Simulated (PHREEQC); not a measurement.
PHREEQC input (ion-association model, phreeqc.dat):

```
SOLUTION 1
  temp 25
  units mol/kgw
  pH 7 charge
  S(6) 0.20217
  Li 0.00094
  Mn(2) 0.0017
END
```

Output (species under 1e-12 mol/kgw left out):

```
Initial solution 1.

-----------------------------Solution composition------------------------------

	Elements           Molality       Moles

	Li                9.400e-04   9.400e-04
	Mn(2)             1.700e-03   1.700e-03
	S(6)              2.022e-01   2.022e-01

----------------------------Description of solution----------------------------

                                       pH  =   0.749      Charge balance
                                       pe  =   4.000
    Specific Conductance (µS/cm,  25°C)  = 70243
                        Density (g/cm³)  =   1.00934
                               Volume (L)  =   1.01048
                        Activity of water  =   0.993
                 Ionic strength (mol/kgw)  =   2.586e-01
                       Mass of water (kg)  =   1.000e+00
                 Total alkalinity (eq/kg)  =  -4.000e-01
                       Temperature (°C)  =  25.00
                  Electrical balance (eq)  =  -1.891e-12
 Percent error, 100*(Cat-|An|)/(Cat+|An|)  =  -0.00
                               Iterations  =   9
                                  Total H  = 1.114124e+02
                                  Total O  = 5.631490e+01

----------------------------Distribution of species----------------------------

                                               Log       Log       Log    mole V
   Species          Molality    Activity  Molality  Activity     Gamma  cm³/mol

   H+              2.262e-01   1.782e-01    -0.646    -0.749    -0.104      0.00
   H2O             5.551e+01   9.927e-01     1.744    -0.003     0.000     18.07
Li            9.400e-04
   Li+             9.098e-04   6.752e-04    -3.041    -3.171    -0.130     -0.97
   LiSO4-          3.019e-05   2.180e-05    -4.520    -4.661    -0.141     (0)
Mn(2)         1.700e-03
   Mn+2            1.236e-03   3.747e-04    -2.908    -3.426    -0.518    -17.30
   MnSO4           4.645e-04   4.930e-04    -3.333    -3.307     0.026     22.54
S(6)          2.022e-01
   HSO4-           1.738e-01   1.282e-01    -0.760    -0.892    -0.132     40.70
   SO4-2           2.785e-02   7.398e-03    -1.555    -2.131    -0.576     16.31
   MnSO4           4.645e-04   4.930e-04    -3.333    -3.307     0.026     22.54
   LiSO4-          3.019e-05   2.180e-05    -4.520    -4.661    -0.141     (0)

------------------------------Saturation indices-------------------------------

  Phase               SI** log IAP   log K(298 K,   1 atm)

  H2(g)            -9.55    -12.65   -3.10  H2
  H2O(g)           -1.51     -0.00    1.50  H2O
  Hausmannite     -57.33      3.70   61.03  Mn3O4
  Manganite       -22.53      2.81   25.34  MnOOH
  O2(g)           -64.20    -67.09   -2.89  O2
  Pyrochroite     -17.13     -1.93   15.20  Mn(OH)2
  Pyrolusite      -33.82      7.56   41.38  MnO2:H2O

**For a gas, SI = log10(fugacity). Fugacity = pressure * phi / 1 atm.
  For ideal gases, phi = 1.
```

Precipitation was switched off in this run. Rows of some solids may be left out of the saturation table. The pe isn't typed and stays at its default of 4, so the indices of metals, sulfur and redox gases mean little.
